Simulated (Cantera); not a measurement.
Cantera with NASA thermochemical tables; ideal gases at 1 bar, condensed phases pure. Values are per mole of reaction as written; species without (g) are pure solids or liquids, kept so even where they would boil at 1 bar.

3 H2O(g) + N2O(g) + 8 Li → 4 Li2O + 2 NH3(g)

| T (K) | ΔH° (kJ) | ΔS° (J/K) | ΔG° (kJ) | log10 K | condensed phases |
|---|---|---|---|---|---|
| 300 | -1842.9 | -482.5 | -1698.2 | 295.67 | Li(s), Li2O(s) |
| 550 | -1875.5 | -556.9 | -1569.2 | 149.03 | Li(l), Li2O(s) |
| 750 | -1875.4 | -556.9 | -1457.7 | 101.52 | Li(l), Li2O(s) |
| 950 | ___ | ___ | ___ | ___ | Li(l), Li2O(s) |
| 1150 | -1857.5 | -540.4 | -1236.1 | 56.15 | Li(l), Li2O(s) |
| 1350 | -1843.5 | -529.2 | -1129.2 | 43.69 | Li(l), Li2O(s) |
| 1550 | ___ | ___ | ___ | ___ | Li(l), Li2O(s) |
| 1750 | -1811.0 | -508.1 | -921.9 | 27.52 | Li(l), Li2O(s) |

Fill in the missing entries.


- 950, ΔH° (kJ): -1869.5
- 950, ΔS° (J/K): -550.1
- 950, ΔG° (kJ): -1346.9
- 950, log10 K: 74.06
- 1550, ΔH° (kJ): -1827.7
- 1550, ΔS° (J/K): -518.2
- 1550, ΔG° (kJ): -1024.5
- 1550, log10 K: 34.52
